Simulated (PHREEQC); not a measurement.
Predominance of As at 10 °C: total As 0.0002 mol/kgw, Br 0.081, in an inert sodium salt; pH is set by adding NaOH or an inert acid, and the ionic strength runs from 0.25 to 0.38 mol/kgw over the map. No CO2 enters from the air. The second axis is pe, inside the stability field of water, with full redox equilibrium. The run lets Arsenolite, As_native precipitate or redissolve, and no other solid.  Each point names the form that holds most of the As.

All values are PHREEQC results (ion-association model, wateq4f.dat), not measurements.

Question: At pe = 3.5, how does the predominant form change with pH (grid from 1 to 13, step 1)?

Answer: H3AsO3 (aq) at pH 1 to 5; H2AsO4- at pH 6; HAsO4-2 at pH 7 to 11; AsO4-3 at pH 12 to 13.

Question: At pe = 11, how does the predominant form change with pH (grid from 1 to 10, step 1)?

Answer: H3AsO4 (aq) at pH 1 to 2; H2AsO4- at pH 3 to 6; HAsO4-2 at pH 7 to 10.

Phases and species missing from the database can't appear, and slow reactions may keep a real system off this map. Away from 25 °C the constants follow the database's enthalpies or fits; those with neither stay at their 25 °C values. Bromine and chlorine redox is not in the database.
